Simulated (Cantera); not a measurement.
An adiabatic, constant-pressure homogeneous reactor starts with 6.13 % C2H4, 20.2 % O2, 73.6 % N2, at 1750 K and 110000 Pa.

Model: GRI-Mech 3.0 (53 species, 325 reactions), integrated in Cantera. GRI-Mech 3.0 was tuned for natural gas; its chemistry of ethylene as a main component is partial and can be far from experiment.

x: mole fraction; the columns are a selection and need not sum to one.

```tsv
t (s)	T (K)	x C2H4	x O2	x OH	x NO2	x H2
6.00e-6	1750	0.0609	0.202	2.30e-5	<1e-12	0.000241
2.95e-5	2631	<1e-12	0.0458	0.0257	(withheld)	0.0160
0.000145	2823	<1e-12	0.0425	0.0256	(withheld)	0.0136
0.000711	2887	<1e-12	0.0380	0.0242	(withheld)	0.0127
0.00349	2882	<1e-12	0.0360	0.0236	4.35e-6	0.0128
0.0172	2882	<1e-12	0.0359	0.0236	4.35e-6	0.0128
0.0843	2882	<1e-12	0.0359	0.0236	4.35e-6	0.0128
0.414	2882	<1e-12	0.0359	0.0236	4.35e-6	0.0128
2.04	2882	<1e-12	0.0359	0.0236	4.35e-6	0.0128
10.0	2882	<1e-12	0.0359	0.0236	4.35e-6	0.0128
```

Fill in the missing entries.


- 2.95e-5, x NO2: 3.22e-8
- 0.000145, x NO2: 5.12e-7
- 0.000711, x NO2: 3.00e-6
